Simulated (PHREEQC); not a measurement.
PHREEQC input (ion-association model, phreeqc.dat):

```
SOLUTION 1
  temp 25
  units mol/kgw
  pH 7 charge
  S(6) 0.012
  Cu(2) 0.012
  Cl 0.069
  B 0.00047
END
```

Output (species under 1e-10 mol/kgw left out):

```
Initial solution 1.

-----------------------------Solution composition------------------------------

	Elements           Molality       Moles

	B                 4.700e-04   4.700e-04
	Cl                6.900e-02   6.900e-02
	Cu(2)             1.200e-02   1.200e-02
	S(6)              1.200e-02   1.200e-02

----------------------------Description of solution----------------------------

                                       pH  =   1.295      Charge balance
                                       pe  =   4.000
    Specific Conductance (µS/cm,  25°C)  = 23731
                        Density (g/cm³)  =   1.00011
                               Volume (L)  =   1.00435
                        Activity of water  =   0.997
                 Ionic strength (mol/kgw)  =   9.591e-02
                       Mass of water (kg)  =   1.000e+00
                 Total alkalinity (eq/kg)  =  -6.900e-02
                       Temperature (°C)  =  25.00
                  Electrical balance (eq)  =  -7.684e-14
 Percent error, 100*(Cat-|An|)/(Cat+|An|)  =  -0.00
                               Iterations  =   8
                                  Total H  = 1.110828e+02
                                  Total O  = 5.555563e+01

----------------------------Distribution of species----------------------------

                                               Log       Log       Log    mole V
   Species          Molality    Activity  Molality  Activity     Gamma  cm³/mol

   H+              6.127e-02   5.067e-02    -1.213    -1.295    -0.082      0.00
   H2O             5.551e+01   9.974e-01     1.744    -0.001     0.000     18.07
B             4.700e-04
   H3BO3           4.700e-04   4.805e-04    -3.328    -3.318     0.010     39.23
Cl            6.900e-02
   Cl-             6.821e-02   5.250e-02    -1.166    -1.280    -0.114     18.33
   CuCl+           7.571e-04   5.846e-04    -3.121    -3.233    -0.112      0.94
   CuCl2           1.612e-05   1.648e-05    -4.793    -4.783     0.010     31.02
   CuCl3-          3.975e-09   3.070e-09    -8.401    -8.513    -0.112     (0)
Cu(2)         1.200e-02
   Cu+2            1.021e-02   4.137e-03    -1.991    -2.383    -0.392    -25.96
   CuSO4           1.016e-03   1.039e-03    -2.993    -2.984     0.010     13.09
   CuCl+           7.571e-04   5.846e-04    -3.121    -3.233    -0.112      0.94
   CuCl2           1.612e-05   1.648e-05    -4.793    -4.783     0.010     31.02
   CuCl3-          3.975e-09   3.070e-09    -8.401    -8.513    -0.112     (0)
   CuOH+           1.055e-09   8.144e-10    -8.977    -9.089    -0.112     (0)
S(6)          1.200e-02
   HSO4-           7.731e-03   6.057e-03    -2.112    -2.218    -0.106     40.53
   SO4-2           3.253e-03   1.229e-03    -2.488    -2.910    -0.423     15.56
   CuSO4           1.016e-03   1.039e-03    -2.993    -2.984     0.010     13.09

------------------------------Saturation indices-------------------------------

  Phase               SI** log IAP   log K(298 K,   1 atm)

  H2(g)           -10.64    -13.74   -3.10  H2
  H2O(g)           -1.50     -0.00    1.50  H2O
  O2(g)           -62.01    -64.90   -2.89  O2

**For a gas, SI = log10(fugacity). Fugacity = pressure * phi / 1 atm.
  For ideal gases, phi = 1.
```

No solid was allowed to form. Complexes and solids missing from the database can't appear. Rows of some solids may be left out of the saturation table. The pe isn't typed and stays at its default of 4, so the indices of metals, sulfur and redox gases mean little.
